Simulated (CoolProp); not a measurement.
A simple Rankine cycle with R1234yf: condensing at 304.15 K, boiler at 2.11 MPa, turbine inlet 349.7 K, turbine efficiency 0.65, pump efficiency 0.8, no recuperator. Each further row changes one setting.

Values from CoolProp's reference Helmholtz-energy equation of state, Lemmon 2022.

```json
[
 {"case": "as stated", "thermal efficiency (%)": "5.9", "net work (kJ/kg)": "9.68", "heat in (kJ/kg)": "164", "turbine exit temperature (K)": "316.9", "volume ratio over the turbine": "3.08"},
 {"case": "turbine inlet 369.7 K", "thermal efficiency (%)": "6.0", "net work (kJ/kg)": "11.5", "heat in (kJ/kg)": "191", "turbine exit temperature (K)": "341.2", "volume ratio over the turbine": "2.88"},
 {"case": "condensing temperature 296.15 K", "thermal efficiency (%)": "7.0", "net work (kJ/kg)": "12.2", "heat in (kJ/kg)": "175", "turbine exit temperature (K)": "311.3", "volume ratio over the turbine": "3.90"},
 {"case": "boiler pressure 1.48 MPa", "thermal efficiency (%)": "4.1", "net work (kJ/kg)": "7.27", "heat in (kJ/kg)": "178", "turbine exit temperature (K)": "332.5", "volume ratio over the turbine": "1.94"},
 {"case": "turbine efficiency 0.55", "thermal efficiency (%)": "4.9", "net work (kJ/kg)": "7.95", "heat in (kJ/kg)": "164", "turbine exit temperature (K)": "318.5", "volume ratio over the turbine": "3.11"}
]
```
